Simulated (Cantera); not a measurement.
A perfectly stirred reactor is fed with CH₄ : O₂ : N₂ = 1 : 1.54 : 5.78 (molar parts), at 1.18 atm; it is adiabatic with a 300 K inlet, and is followed from long to short residence time, starting on the burning branch (τ in s: 0.33, 0.13, 0.055, 0.023, 0.0094, 0.0039, 0.0016, 0.00066, 0.00027, 0.00011, 4.7e-05, 1.9e-05, 7.9e-06).

Cantera simulation using GRI-Mech 3.0 (53 species, 325 reactions); the numbers are that mechanism's predictions, not measurements.

What does this change do: O2 1.54 to 0.93 parts?


```csv
quantity,before,after
"blow-out, bracketed by the residence times tried","burning at 0.270 ms, out at 0.110 ms","burning at 0.330 s, out at 0.130 s"
x(CH₄) at τ = 0.330 s,3.48e-5,0.0363
x(O₂) at τ = 0.330 s,4.56e-5,0.00939
x(C₂H₄) at τ = 0.330 s,1.53e-8,0.00247
x(CH₂O) at τ = 0.330 s,7.04e-7,8.86e-5
x(H₂O₂) at τ = 0.330 s,2.93e-9,1.14e-7
x(CH₄) at τ = 1.60 ms,0.000328,0.130
x(O₂) at τ = 1.60 ms,0.00176,0.121
x(C₂H₄) at τ = 1.60 ms,2.43e-6,<1e-12
x(CH₂O) at τ = 1.60 ms,2.25e-5,<1e-12
x(H₂O₂) at τ = 1.60 ms,6.03e-8,<1e-12
```

What does this change do: pressure from 1.18 atm to 4.93 atm?


```tsv
quantity	before	after
blow-out, bracketed by the residence times tried	burning at 0.270 ms, out at 0.110 ms	burning at 0.270 ms, out at 0.110 ms
x(CH₄) at τ = 0.330 s	3.48e-5	8.07e-5
x(O₂) at τ = 0.330 s	4.56e-5	2.53e-5
x(C₂H₄) at τ = 0.330 s	1.53e-8	2.84e-8
x(CH₂O) at τ = 0.330 s	7.04e-7	5.39e-7
x(H₂O₂) at τ = 0.330 s	2.93e-9	1.88e-9
x(CH₄) at τ = 1.60 ms	0.000328	0.00223
x(O₂) at τ = 1.60 ms	0.00176	0.00258
x(C₂H₄) at τ = 1.60 ms	2.43e-6	4.70e-5
x(CH₂O) at τ = 1.60 ms	2.25e-5	3.84e-5
x(H₂O₂) at τ = 1.60 ms	6.03e-8	1.24e-7
```
